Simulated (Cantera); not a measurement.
A freely propagating, adiabatic, planar premixed flame of C2H6 : O2 : N2 = 1 : 2.69 : 11.6 (molar parts), equivalence ratio 1.3, unburnt at 700 K and 100.0 Torr; mixture-averaged transport, grid criteria slope 0.08 and curve 0.16, no radiation.

Detailed kinetics in Cantera: GRI-Mech 3.0 (53 species, 325 reactions). Burning velocities carry a grid error of a few per cent, more on coarse grids.

x: mole fraction of selected species; z is measured from the peak of heat release.

```csv
z (mm),T (K),u (m/s),x C2H6,x O2,x CH4,x H2,x CO2,x CO
-6.03,700,1.80,0.0653,0.176,(withheld),0.00220,1.27e-7,4.76e-6
-4.02,702,1.81,0.0650,0.175,(withheld),0.00622,2.35e-6,6.25e-5
-3.02,709,1.83,0.0646,0.173,(withheld),0.0110,1.64e-5,0.000324
-2.01,764,2.00,0.0623,0.167,(withheld),0.0202,0.000207,0.00259
-1.01,1120,3.03,0.0423,0.132,(withheld),0.0356,0.00283,0.0215
-0.503,1484,4.14,0.0160,0.0914,(withheld),0.0434,0.00773,0.0476
0,1818,5.17,0.00106,0.0485,(withheld),0.0449,0.0158,0.0758
0.503,1981,5.67,7.63e-6,0.0223,(withheld),0.0399,0.0252,0.0854
1.01,2027,5.79,1.50e-8,0.0111,(withheld),0.0358,0.0336,0.0820
2.01,2045,5.82,<1e-8,0.00515,(withheld),0.0344,0.0439,0.0734
4.02,2055,5.83,<1e-8,0.00386,<1e-8,0.0355,0.0499,0.0680
8.04,2065,5.86,<1e-8,0.00356,<1e-8,0.0358,0.0512,0.0669
16.1,2081,5.89,<1e-8,0.00325,<1e-8,0.0356,0.0514,0.0669
```

Problem. Complete the blanks.

Solution. 
- -6.03, x CH4: 1.12e-6
- -4.02, x CH4: 1.27e-5
- -3.02, x CH4: 5.81e-5
- -2.01, x CH4: 0.000388
- -1.01, x CH4: 0.00252
- -0.503, x CH4: 0.00408
- 0, x CH4: 0.00250
- 0.503, x CH4: 0.000489
- 1.01, x CH4: 5.11e-5
- 2.01, x CH4: 4.17e-7
